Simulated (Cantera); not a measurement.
Cantera with NASA thermochemical tables; ideal gases at 1 bar, condensed phases pure. Values are per mole of reaction as written; species without (g) are pure solids or liquids, kept so even where they would boil at 1 bar.

CrN + H₂O₂(g) ⇌ H₂(g) + Cr + NO₂(g)

| T (K) | ΔH° (kJ) | ΔS° (J/K) | ΔG° (kJ) | log10 K |
|---|---|---|---|---|
| 850 | … | … | … | … |
| 925 | … | … | … | … |
| 1000 | 287.3 | 121.7 | 165.6 | -8.65 |
| 1075 | 287.3 | 121.7 | 156.5 | -7.60 |
| 1150 | 287.3 | 121.7 | 147.3 | -6.69 |
| 1225 | … | … | … | … |
| 1300 | … | … | … | … |
| 1375 | 287.6 | 122.0 | 119.9 | -4.56 |
| 1450 | 287.9 | 122.1 | 110.8 | -3.99 |
| 1525 | 288.1 | 122.3 | 101.6 | -3.48 |
| 1600 | 288.5 | 122.5 | 92.4 | -3.02 |

Problem. Some entries are withheld; supply them.

Solution. 
- 850, ΔH° (kJ): 287.4
- 850, ΔS° (J/K): 121.8
- 850, ΔG° (kJ): 183.9
- 850, log10 K: -11.30
- 925, ΔH° (kJ): 287.4
- 925, ΔS° (J/K): 121.8
- 925, ΔG° (kJ): 174.7
- 925, log10 K: -9.87
- 1225, ΔH° (kJ): 287.4
- 1225, ΔS° (J/K): 121.8
- 1225, ΔG° (kJ): 138.2
- 1225, log10 K: -5.89
- 1300, ΔH° (kJ): 287.5
- 1300, ΔS° (J/K): 121.8
- 1300, ΔG° (kJ): 129.1
- 1300, log10 K: -5.19
